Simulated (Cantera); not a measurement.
Premixed flame

A freely propagating, adiabatic, planar premixed flame of CH4 : C2H6 : O2 : N2 = 1 : 0.034 : 2.65 : 9.96 (molar parts), unburnt at 375 K and 0.987 atm; mixture-averaged transport, grid criteria slope 0.08 and curve 0.16, no radiation.

Detailed kinetics in Cantera: GRI-Mech 3.0 (53 species, 325 reactions). Burning velocities carry a grid error of a few per cent, more on coarse grids.

| z (mm) | T (K) | u (m/s) | x CH4 | x C2H6 | x O2 | x NO | x H2O2 | x CH2O |
|---|---|---|---|---|---|---|---|---|
| -1.42 | 375 | 0.418 | 0.0732 | 0.00249 | 0.194 | <1e-8 | 1.96e-8 | 4.39e-8 |
| -0.949 | 377 | 0.420 | 0.0731 | 0.00249 | 0.194 | <1e-8 | 2.74e-7 | 8.77e-7 |
| -0.712 | 385 | 0.430 | 0.0725 | 0.00248 | 0.193 | <1e-8 | 1.44e-6 | 6.26e-6 |
| -0.475 | 447 | 0.501 | 0.0690 | 0.00244 | 0.189 | 3.95e-8 | 9.99e-6 | 7.64e-5 |
| -0.237 | 828 | 0.938 | 0.0490 | 0.00199 | 0.158 | 7.72e-7 | 3.12e-5 | 0.000694 |
| -0.119 | 1214 | 1.38 | 0.0276 | 0.00116 | 0.122 | 1.94e-6 | 2.10e-5 | 0.000930 |
| 0 | 1584 | 1.81 | 0.00653 | 9.70e-5 | 0.0799 | 3.70e-6 | 1.59e-6 | 0.000535 |
| 0.119 | 1737 | 1.98 | 0.000393 | 2.35e-7 | 0.0572 | 5.80e-6 | 5.32e-7 | 6.20e-5 |
| 0.237 | 1792 | 2.04 | 1.28e-5 | <1e-8 | 0.0500 | 7.38e-6 | 4.50e-7 | 2.37e-6 |
| 0.475 | 1860 | 2.10 | 2.35e-8 | <1e-8 | 0.0455 | 9.56e-6 | 3.37e-7 | <1e-8 |
| 0.949 | 1933 | 2.18 | <1e-8 | <1e-8 | 0.0426 | 1.26e-5 | 2.25e-7 | <1e-8 |
| 1.90 | 1994 | 2.24 | <1e-8 | <1e-8 | 0.0407 | 1.66e-5 | 1.43e-7 | <1e-8 |
| 3.80 | 2032 | 2.27 | <1e-8 | <1e-8 | 0.0396 | 2.12e-5 | 9.28e-8 | <1e-8 |
x: mole fraction of selected species; z is measured from the peak of heat release.

```
Quantity                     Result
------------------------  ---------
laminar burning velocity  41.8 cm/s
thermal thickness          0.475 mm
peak x(H2O2)                3.14e-5
peak x(CH2O)               0.000935
grid points                     138
```
